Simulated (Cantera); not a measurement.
A perfectly stirred reactor is fed with C₂H₆ : O₂ : N₂ = 1 : 7.61 : 28.6 (molar parts), equivalence ratio 0.46, at 0.360 bar; it is adiabatic with a 373 K inlet, and is followed from long to short residence time, starting on the burning branch (τ in s: 0.47, 0.19, 0.073, 0.028, 0.011, 0.0044, 0.0017, 0.00067, 0.00026, 0.0001, 4e-05, 1.6e-05).

Cantera simulation using GRI-Mech 3.0 (53 species, 325 reactions); the numbers are that mechanism's predictions, not measurements.

**Question.** Predict: blow-out, bracketed by the residence times tried; x(C₂H₆) at τ = 0.470 s; x(O₂) at τ = 0.470 s; x(CH₂) at τ = 0.470 s; x(CH₂CO) at τ = 0.470 s; x(CO) at τ = 0.470 s; x(C₂H₆) at τ = 1.70 ms; x(O₂) at τ = 1.70 ms; x(CH₂) at τ = 1.70 ms; x(CH₂CO) at τ = 1.70 ms; x(CO) at τ = 1.70 ms.

**Answer.** 
- blow-out, bracketed by the residence times tried = burning at 1.70 ms, out at 0.670 ms
- x(C₂H₆) at τ = 0.470 s = 1.86e-6
- x(O₂) at τ = 0.470 s = 0.109
- x(CH₂) at τ = 0.470 s = 4.11e-9
- x(CH₂CO) at τ = 0.470 s = 2.76e-6
- x(CO) at τ = 0.470 s = 0.000259
- x(C₂H₆) at τ = 1.70 ms = 0.000194
- x(O₂) at τ = 1.70 ms = 0.118
- x(CH₂) at τ = 1.70 ms = 1.06e-6
- x(CH₂CO) at τ = 1.70 ms = 5.28e-5
- x(CO) at τ = 1.70 ms = 0.0161
